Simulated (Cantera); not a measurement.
What does this Cantera script print?

```python
import numpy as np
import cantera as ct

gas_names = """
    OH H2 NbO2 O2 H2O
""".split()
cond_names = """
    Nb(cr) Nb(L) NbO2(I) NbO2(II) NbO2(III) NbO2(L) Nb2O5(s) Nb2O5(L) NbO(s) NbO(L)
""".split()


# ... load() reads the species with a 1 bar reference pressure and builds the phases ...
species = {s.name: s for s in load("nasa_gas.yaml", gas_names) + load("nasa_condensed.yaml", cond_names)}
# Each term lists the table entries of one substance; the one whose range holds T is used.
reactions = {
    'Nb + 2 OH(g) = H2(g) + NbO2':
        [(-1, ['Nb(cr)', 'Nb(L)']), (-2, ['OH']), (1, ['H2']), (1, ['NbO2(I)', 'NbO2(II)', 'NbO2(III)', 'NbO2(L)'])],
    '4 NbO2(g) + O2(g) = 2 Nb2O5':
        [(-4, ['NbO2']), (-1, ['O2']), (2, ['Nb2O5(s)', 'Nb2O5(L)'])],
    'H2(g) + NbO2(g) = H2O(g) + NbO':
        [(-1, ['H2']), (-1, ['NbO2']), (1, ['H2O']), (1, ['NbO(s)', 'NbO(L)'])],
}


def pick(names, T):
    return next(species[n] for n in names if species[n].thermo.min_temp <= T <= species[n].thermo.max_temp)


results = []
for label, terms in reactions.items():
    print(label)
    print("     T/K   dH/kJ  dS/(J/K)   dG/kJ   log10 K")
    for T in [648, 698, 748, 798, 848]:
        used = [(nu, pick(names, T)) for nu, names in terms]
        dH = sum(nu * s.thermo.h(T) for nu, s in used) / 1e6
        dS = sum(nu * s.thermo.s(T) for nu, s in used) / 1e3
        dG = dH - T * dS / 1e3
        logK = -dG * 1e6 / (ct.gas_constant * T * np.log(10))
        results.append((label, T, dH, dS, dG, logK, [s.name for _, s in used]))
        print(f"{T:8g} {dH:8.1f} {dS:8.1f} {dG:8.1f} {logK:8.2f}")
```

Output:

```
Nb + 2 OH(g) = H2(g) + NbO2
     T/K   dH/kJ  dS/(J/K)   dG/kJ   log10 K
     648   -869.8   -211.0   -733.1    59.09
     698   -869.0   -209.7   -722.6    54.07
     748   -868.0   -208.4   -712.1    49.73
     798   -867.0   -207.0   -701.8    45.93
     848   -865.8   -205.7   -691.4    42.59
4 NbO2(g) + O2(g) = 2 Nb2O5
     T/K   dH/kJ  dS/(J/K)   dG/kJ   log10 K
     648  -2973.5   -966.4  -2347.3   189.21
     698  -2969.3   -960.2  -2299.1   172.05
     748  -2965.0   -954.3  -2251.3   157.21
     798  -2960.7   -948.6  -2203.7   144.24
     848  -2956.2   -943.2  -2156.4   132.83
H2(g) + NbO2(g) = H2O(g) + NbO
     T/K   dH/kJ  dS/(J/K)   dG/kJ   log10 K
     648   -460.9   -167.4   -352.4    28.41
     698   -460.8   -167.2   -344.0    25.74
     748   -460.6   -167.0   -335.7    23.44
     798   -460.4   -166.8   -327.3    21.43
     848   -460.2   -166.5   -319.0    19.65
```

Source: NASA polynomial tables (part measured, part estimated), evaluated in Cantera. NbO: taken at fixed stoichiometry. Condensed species are held in their standard states even where they would react or evaporate.
